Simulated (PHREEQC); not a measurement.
PHREEQC input (ion-association model, wateq4f.dat):

```
SOLUTION_SPECIES
  PO4-3 + 3H+ = H3PO4  # constants of phreeqc.dat
    -log_k 21.721
    -delta_h -10.1 kJ
SOLUTION 1
  temp 25
  units mol/kgw
  pH 7 charge
  P 0.091
  F 0.00012
  C(4) 1 CO2(g) -1
END
```

Output (species under 1e-10 mol/kgw left out):

```
Initial solution 1.

-----------------------------Solution composition------------------------------

	Elements           Molality       Moles

	C(4)              3.386e-03   3.386e-03  Equilibrium with CO2(g)
	F                 1.200e-04   1.200e-04
	P                 9.100e-02   9.100e-02

----------------------------Description of solution----------------------------

                                       pH  =   1.667      Charge balance
                                       pe  =   4.000
                        Activity of water  =   0.998
                 Ionic strength (mol/kgw)  =   2.440e-02
                       Mass of water (kg)  =   1.000e+00
                 Total alkalinity (eq/kg)  =  -9.112e-02
                       Total CO2 (mol/kg)  =   3.386e-03
                       Temperature (°C)  =  25.00
                  Electrical balance (eq)  =  -4.201e-12
 Percent error, 100*(Cat-|An|)/(Cat+|An|)  =  -0.00
                               Iterations  =  14
                                  Total H  = 1.112856e+02
                                  Total O  = 5.587699e+01

----------------------------Distribution of species----------------------------

                                               Log       Log       Log    mole V
   Species          Molality    Activity  Molality  Activity     Gamma  cm³/mol

   H+              2.440e-02   2.153e-02    -1.613    -1.667    -0.055      0.00
   H2O             5.551e+01   9.980e-01     1.744    -0.001     0.000     18.07
C(4)          3.386e-03
   CO2             3.385e-03   3.405e-03    -2.470    -2.468     0.002     (0)
   HCO3-           8.105e-08   7.021e-08    -7.091    -7.154    -0.062     (0)
F             1.200e-04
   HF              1.157e-04   1.164e-04    -3.937    -3.934     0.002     (0)
   F-              4.211e-06   3.605e-06    -5.376    -5.443    -0.068     (0)
   H2F2            3.509e-08   3.529e-08    -7.455    -7.452     0.002     (0)
   HF2-            1.880e-09   1.609e-09    -8.726    -8.793    -0.068     (0)
P             9.100e-02
   H3PO4           6.660e-02   6.698e-02    -1.177    -1.174     0.002     (0)
   H2PO4-          2.440e-02   2.113e-02    -1.613    -1.675    -0.062     (0)
   HPO4-2          1.093e-07   6.096e-08    -6.961    -7.215    -0.254     (0)

------------------------------Saturation indices-------------------------------

  Phase               SI** log IAP   log K(298 K,   1 atm)

  CO2(g)           -1.00     -2.47   -1.47  CO2
  H2(g)           -11.33    -14.48   -3.15  H2
  H2O(g)           -1.51     -0.00    1.51  H2O
  O2(g)           -60.52    -63.41   -2.89  O2

**For a gas, SI = log10(fugacity). Fugacity = pressure * phi / 1 atm.
  For ideal gases, phi = 1.
```

This is a speciation only: nothing precipitates in the calculation. H3PO4, which wateq4f.dat lacks, is added to it with the constant of phreeqc.dat. Rows of some solids may be left out of the saturation table. The pe isn't typed and stays at its default of 4, so the indices of metals, sulfur and redox gases mean little.
